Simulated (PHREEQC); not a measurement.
PHREEQC input (ion-association model, phreeqc.dat):

```
SOLUTION 1
  temp 60
  units mmol/kgw
  pH 7 charge
END
USE solution 1
INCREMENTAL_REACTIONS true
KINETICS 1
  Quartz
    -formula SiO2
    -m0 0.022
    -parms 30 1
  -steps 125000 125000 125000 125000 125000 125000 125000 125000 125000 125000 125000 125000 125000 125000 125000 125000
  -cvode true
EQUILIBRIUM_PHASES 1
  CO2(g) -3.4 10
  O2(g) -0.68 10
SELECTED_OUTPUT 1
  -reset false
  -pH true
  -pe true
  -ionic_strength true
  -water true
  -kinetic_reactants Quartz
  -totals C Si C(-4) C(4)
  -molalities H+ H4SiO4 CO3-2 OH- O2 HCO3- CO2 (CO2)2 H3SiO4- H2SiO4-2
  -saturation_indices Quartz SiO2(a)
PRINT
  -reset false
END
```

Selected output (columns that matter, 16 of 16 rows; time (s) added in front):

```
time (s)	pH	mu	C	Si	m_H+	m_H4SiO4	m_OH-	m_HCO3-	si_Quartz	si_SiO2(a)	k_Quartz	dk_Quartz
125000	5.7309	1.8612e-06	8.356e-06	7.5947e-08	1.8612e-06	7.5931e-08	5.205e-08	1.809e-06	-3.6004	-4.6654	0.022	-7.5947e-08
250000	5.7309	1.8612e-06	8.356e-06	1.5188e-07	1.8612e-06	1.5184e-07	5.2049e-08	1.809e-06	-3.2994	-4.3644	0.022	-7.5928e-08
375000	5.7309	1.8613e-06	8.356e-06	2.2778e-07	1.8612e-06	2.2774e-07	5.2049e-08	1.809e-06	-3.1234	-4.1884	0.022	-7.5909e-08
500000	5.7309	1.8613e-06	8.356e-06	3.0367e-07	1.8612e-06	3.0361e-07	5.2049e-08	1.8089e-06	-2.9985	-4.0635	0.022	-7.589e-08
625000	5.7309	1.8613e-06	8.356e-06	3.7954e-07	1.8612e-06	3.7946e-07	5.2049e-08	1.8089e-06	-2.9017	-3.9666	0.022	-7.587e-08
750000	5.7309	1.8613e-06	8.356e-06	4.554e-07	1.8612e-06	4.553e-07	5.2048e-08	1.8089e-06	-2.8225	-3.8875	0.022	-7.5851e-08
875000	5.7309	1.8613e-06	8.356e-06	5.3123e-07	1.8612e-06	5.3111e-07	5.2048e-08	1.8089e-06	-2.7556	-3.8206	0.021999	-7.5832e-08
1e+06	5.7309	1.8613e-06	8.3559e-06	6.0704e-07	1.8612e-06	6.0691e-07	5.2048e-08	1.8089e-06	-2.6977	-3.7627	0.021999	-7.5813e-08
1.125e+06	5.7309	1.8613e-06	8.3559e-06	6.8283e-07	1.8612e-06	6.8269e-07	5.2048e-08	1.8089e-06	-2.6466	-3.7116	0.021999	-7.5794e-08
1.25e+06	5.7309	1.8613e-06	8.3559e-06	7.5861e-07	1.8612e-06	7.5845e-07	5.2048e-08	1.8089e-06	-2.6009	-3.6659	0.021999	-7.5774e-08
1.375e+06	5.7309	1.8613e-06	8.3559e-06	8.3436e-07	1.8613e-06	8.3419e-07	5.2047e-08	1.8089e-06	-2.5596	-3.6245	0.021999	-7.5755e-08
1.5e+06	5.7309	1.8613e-06	8.3559e-06	9.101e-07	1.8613e-06	9.0991e-07	5.2047e-08	1.8089e-06	-2.5218	-3.5868	0.021999	-7.5736e-08
1.625e+06	5.7309	1.8613e-06	8.3559e-06	9.8582e-07	1.8613e-06	9.8561e-07	5.2047e-08	1.8089e-06	-2.4871	-3.5521	0.021999	-7.5717e-08
1.75e+06	5.7309	1.8613e-06	8.3559e-06	1.0615e-06	1.8613e-06	1.0613e-06	5.2047e-08	1.8089e-06	-2.455	-3.52	0.021999	-7.5698e-08
1.875e+06	5.7309	1.8614e-06	8.3559e-06	1.1372e-06	1.8613e-06	1.137e-06	5.2046e-08	1.8089e-06	-2.4251	-3.49	0.021999	-7.5678e-08
2e+06	5.7309	1.8614e-06	8.3559e-06	1.2129e-06	1.8613e-06	1.2126e-06	5.2046e-08	1.8089e-06	-2.3971	-3.4621	0.021999	-7.5659e-08
```

Species that the database lacks are ignored. Constants without temperature data keep their 25 °C values here.
